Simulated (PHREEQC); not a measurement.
PHREEQC input (ion-association model, wateq4f.dat):

```
SOLUTION 1
  temp 20
  units mmol/kgw
  pH 7 charge
  N(5) 3.8
  Ag 3.8
END
```

Output (species under 1e-12 mol/kgw left out):

```
Initial solution 1.

-----------------------------Solution composition------------------------------

	Elements           Molality       Moles

	Ag                3.800e-03   3.800e-03
	N(5)              3.800e-03   3.800e-03

----------------------------Description of solution----------------------------

                                       pH  =   6.996      Charge balance
                                       pe  =   4.000
                        Activity of water  =   1.000
                 Ionic strength (mol/kgw)  =   3.794e-03
                       Mass of water (kg)  =   1.000e+00
                 Total alkalinity (eq/kg)  =   1.449e-18
                       Temperature (°C)  =  20.00
                  Electrical balance (eq)  =  -3.160e-14
 Percent error, 100*(Cat-|An|)/(Cat+|An|)  =  -0.00
                               Iterations  =   3
                                  Total H  = 1.110124e+02
                                  Total O  = 5.551762e+01

----------------------------Distribution of species----------------------------

                                               Log       Log       Log    mole V
   Species          Molality    Activity  Molality  Activity     Gamma  cm³/mol

   H+              1.072e-07   1.008e-07    -6.970    -6.996    -0.026      0.00
   OH-             7.198e-08   6.732e-08    -7.143    -7.172    -0.029     (0)
   H2O             5.551e+01   9.999e-01     1.744    -0.000     0.000     18.05
Ag            3.800e-03
   Ag+             3.794e-03   3.550e-03    -2.421    -2.450    -0.029     (0)
   AgNO3           6.450e-06   6.456e-06    -5.190    -5.190     0.000     (0)
   AgOH            3.517e-08   3.520e-08    -7.454    -7.453     0.000     (0)
N(5)          3.800e-03
   NO3-            3.794e-03   3.545e-03    -2.421    -2.450    -0.029     (0)
   AgNO3           6.450e-06   6.456e-06    -5.190    -5.190     0.000     (0)

------------------------------Saturation indices-------------------------------

  Phase               SI** log IAP   log K(293 K,   1 atm)

  Ag2O             -3.62      9.09   12.71  Ag2O
  AgMetal           7.38     -6.45  -13.83  Ag
  H2(g)           -21.99    -25.12   -3.13  H2
  H2O(g)           -1.64     -0.00    1.64  H2O
  O2(g)           -40.93    -43.78   -2.85  O2

**For a gas, SI = log10(fugacity). Fugacity = pressure * phi / 1 atm.
  For ideal gases, phi = 1.
```

This is a speciation only: nothing precipitates in the calculation. Complexes and solids missing from the database can't appear. Rows of some solids may be left out of the saturation table. The pe isn't typed and stays at its default of 4, so the indices of metals, sulfur and redox gases mean little.
